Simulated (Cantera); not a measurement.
Ti(NMe2)4 + C3H8 + N2 (titanium nitride, carbide and oxide coatings)

Input: 1 mol Ti(NMe2)4, 0.85 mol C3H8, 7.8 mol N2, held at 0.133 bar.

Cantera equilibrium calculation (NASA polynomials, part measured and part estimated; ideal gas, pure solids and liquids). Candidate condensed phases: C, C6H6, C7H8, C8H18, Ti, TiC, TiN; 93 gas species. The feed counts by its element totals alone. TiN, TiC: taken at fixed stoichiometry. Condensed phases not in the tables: solid solutions among these carbides, nitrides and lower oxides. Kinetics and transport are ignored.

```
T (°C)  log p H2  log p N2  log p HCN  log p H  log p CH4  log p HNC  n C(graphite)  n TiN(s)  n TiC(s)
------  --------  --------  ---------  -------  ---------  ---------  -------------  --------  --------
1300       -1.08     -1.30      -3.95    -4.93      -4.90      -5.63           10.5      1.00         0
1325       -1.08     -1.30      -3.88    -4.81      -4.95      -5.53           10.5      1.00         0
1350       -1.08     -1.30      -3.82    -4.70      -4.99      -5.43           10.5      1.00         0
1375       -1.09     -1.29      -3.75    -4.60      -5.05      -5.33           9.51         0      1.00
1400       -1.09     -1.29      -3.69    -4.49      -5.10      -5.24           9.51         0      1.00
1425       -1.09     -1.29      -3.63    -4.38      -5.14      -5.16           9.50         0      1.00
1450       -1.09     -1.29      -3.57    -4.28      -5.18      -5.07           9.49         0      1.00
1475       -1.09     -1.29      -3.51    -4.19      -5.22      -4.99           9.49         0      1.00
1500       -1.09     -1.29      -3.46    -4.09      -5.25      -4.91           9.48         0      1.00
```
log p: log10 of the partial pressure in bar; n: condensed amount in mol.

From 1300 °C to 1350 °C the condensed part is C(graphite) + TiN(s). From 1375 °C to 1500 °C the condensed part is C(graphite) + TiC(s).
